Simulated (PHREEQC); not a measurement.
**Silver or lead bath: speciation**

Make-up at 85 °C: 0.077 mol Pb(NO3)2, 0.057 mol HNO3 and 0.0014 mol Na2SO4 per kg of water. Closed to the air; pH follows from the charge balance.

Equilibrium calculation in PHREEQC: ion-association model, phreeqc.dat.

Question: Give the saturation index SI = log(IAP/K) of Anglesite (PbSO4), Pb(OH)2 (Pb(OH)2), before anything precipitates. Which could form?

Answer: Anglesite +1.17; Pb(OH)2 -5.63. Supersaturated: Anglesite. (pH 1.36.)

At this temperature some constants are extrapolated from 25 °C, and those without enthalpy data are left unchanged.

A positive SI says that a solid can form, not how fast.
